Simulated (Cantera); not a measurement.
A perfectly stirred reactor is fed with C2H4 : O2 : N2 = 0.0035 : 0.0064 : 1 (molar parts), equivalence ratio 1.6, at 0.650 bar; it is held at 1198 K, and followed from long to short residence time.

Model: GRI-Mech 3.0 (53 species, 325 reactions), integrated in Cantera. GRI-Mech 3.0 was tuned for natural gas; its chemistry of ethylene as a main component is partial and can be far from experiment.

Task: What does this change do: temperature 1198 to 1075 K?

Result: 
```
quantity                  before     after
----------------------  --------  --------
x(C2H4) at τ = 18.0 s    5.40e-5  0.000152
x(O2) at τ = 18.0 s     0.000123  0.000301
x(CH3) at τ = 18.0 s     1.47e-6   1.14e-6
x(O) at τ = 18.0 s       5.76e-9   9.60e-9
x(NO) at τ = 18.0 s      1.08e-8  7.88e-10
x(C2H4) at τ = 53.0 ms  0.000521   0.00144
x(O2) at τ = 53.0 ms     0.00173   0.00341
x(CH3) at τ = 53.0 ms    1.80e-5   1.14e-5
x(O) at τ = 53.0 ms      7.59e-7   2.35e-7
x(NO) at τ = 53.0 ms     6.07e-8  9.46e-10
```

Task: What does this change do: temperature 1198 to 1025 K?

Result: 
```json
[
 {"quantity": "x(C2H4) at τ = 18.0 s", "before": "5.40e-5", "after": "0.000235"},
 {"quantity": "x(O2) at τ = 18.0 s", "before": "0.000123", "after": "0.000507"},
 {"quantity": "x(CH3) at τ = 18.0 s", "before": "1.47e-6", "after": "1.00e-6"},
 {"quantity": "x(O) at τ = 18.0 s", "before": "5.76e-9", "after": "8.45e-9"},
 {"quantity": "x(NO) at τ = 18.0 s", "before": "1.08e-8", "after": "1.83e-10"},
 {"quantity": "x(C2H4) at τ = 53.0 ms", "before": "0.000521", "after": "0.00176"},
 {"quantity": "x(O2) at τ = 53.0 ms", "before": "0.00173", "after": "0.00380"},
 {"quantity": "x(CH3) at τ = 53.0 ms", "before": "1.80e-5", "after": "7.79e-6"},
 {"quantity": "x(O) at τ = 53.0 ms", "before": "7.59e-7", "after": "1.50e-7"},
 {"quantity": "x(NO) at τ = 53.0 ms", "before": "6.07e-8", "after": "2.29e-10"}
]
```

Task: What does this change do: 0.0016 parts CH4 added?

Result: 
```
quantity                  before     after
----------------------  --------  --------
x(C2H4) at τ = 18.0 s    5.40e-5  0.000120
x(O2) at τ = 18.0 s     0.000123  0.000181
x(CH3) at τ = 18.0 s     1.47e-6   1.88e-6
x(O) at τ = 18.0 s       5.76e-9   2.75e-9
x(NO) at τ = 18.0 s      1.08e-8   1.42e-9
x(C2H4) at τ = 53.0 ms  0.000521   0.00113
x(O2) at τ = 53.0 ms     0.00173   0.00251
x(CH3) at τ = 53.0 ms    1.80e-5   2.27e-5
x(O) at τ = 53.0 ms      7.59e-7   3.10e-7
x(NO) at τ = 53.0 ms     6.07e-8   6.95e-9
```
